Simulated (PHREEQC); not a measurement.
Predominance of Fe at 25 °C: total Fe 4e-05 mol/kgw, S(6) 0.0006, in an inert sodium salt; pH is set by adding NaOH or an inert acid, and the ionic strength runs from 0.10 to 0.24 mol/kgw over the map. No CO2 enters from the air. The second axis is log10 of total F in mol/kgw; Fe is present as Fe(3), under 0.21 atm of O2. Only these solids could form: Hematite, Jarosite-Na.  Each point names the form that holds most of the Fe.

All values are PHREEQC results (ion-association model, wateq4f.dat), not measurements.

```
log total F | pH from 1 to 9 in steps of 0.67
  -2.6 | CDAAAAAAAAAAA
  -3.1 | CAAAAAAAAAAAA
  -3.6 | CAAAAAAAAAAAA
  -4.1 | BAAAAAAAAAAAA
  -4.6 | BAAAAAAAAAAAA
  -5.1 | BAAAAAAAAAAAA
  -5.6 | BAAAAAAAAAAAA
  -6.1 | BAAAAAAAAAAAA
  -6.6 | BAAAAAAAAAAAA
  -7.1 | BAAAAAAAAAAAA
  -7.6 | BAAAAAAAAAAAA
  -8.1 | BAAAAAAAAAAAA
  -8.6 | BAAAAAAAAAAAA
```

Key: A = Hematite (solid), B = Fe+3, C = FeF+2, D = FeF2+.

Phases and species missing from the database can't appear, and slow reactions may keep a real system off this map. Fluoro complexes past AlF4- and FeF3 are missing from the database.
